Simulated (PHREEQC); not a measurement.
FeCl3 is added in steps, without added water, to 1 kg of water holding 0.0035 mol/kgw CdCl2 and 0.00023 mol/kgw NaF, at 25 °C. O2 is buffered at 0.21 atm. No CO2 enters from the air. Only these solids could form: Fe(OH)3(a), Cd(OH)2, CdOHCl, Halite, CdF2.

Base run: PHREEQC, ion-association model, wateq4f.dat. Each further column changes one thing. The table gives F- (mol/kgw).

| FeCl3 added (mol) | base | CdCl2 from 0.0035 to 0.007 mol/kgw | CdCl2 left out | CdCl2 replaced by NiCl2 at the same molality | no solid may form |
|---|---|---|---|---|---|
| 0 | 0.000225 | 0.000223 | 0.000230 | 0.000220 | 0.000225 |
| 0.00175 | 9.10e-7 | 9.87e-7 | 8.02e-7 | 9.40e-7 | 9.10e-7 |
| 0.0035 | 3.30e-7 | 3.56e-7 | 2.99e-7 | 3.42e-7 | 3.30e-7 |
| 0.006125 | 1.70e-7 | 1.80e-7 | 1.58e-7 | 1.75e-7 | 1.70e-7 |
| 0.007875 | 1.30e-7 | 1.38e-7 | 1.23e-7 | 1.34e-7 | 1.30e-7 |
| 0.009625 | 1.07e-7 | 1.13e-7 | 1.02e-7 | 1.10e-7 | 1.07e-7 |
| 0.01137 | 9.21e-8 | 9.61e-8 | 8.79e-8 | 9.46e-8 | 9.21e-8 |
| 0.01312 | 8.13e-8 | 8.44e-8 | 7.79e-8 | 8.33e-8 | 8.13e-8 |
| 0.01487 | 7.31e-8 | 7.58e-8 | 7.04e-8 | 7.49e-8 | 7.31e-8 |
| 0.0175 | 6.41e-8 | 6.62e-8 | 6.20e-8 | 6.56e-8 | 6.41e-8 |
| 0.01925 | 5.95e-8 | 6.13e-8 | 5.77e-8 | 6.08e-8 | 5.95e-8 |
| 0.021 | 5.57e-8 | 5.73e-8 | 5.41e-8 | 5.69e-8 | 5.57e-8 |

Fluoro complexes past AlF4- and FeF3 are missing from the database. In at least one series the solution becomes supersaturated in solids that the run did not let form, among them Fe(OH)3(a). Solids allowed in the column 'CdCl2 left out': Fe(OH)3(a), Halite. Solids allowed in the column 'CdCl2 replaced by NiCl2 at the same molality': Fe(OH)3(a), Ni(OH)2, Halite.
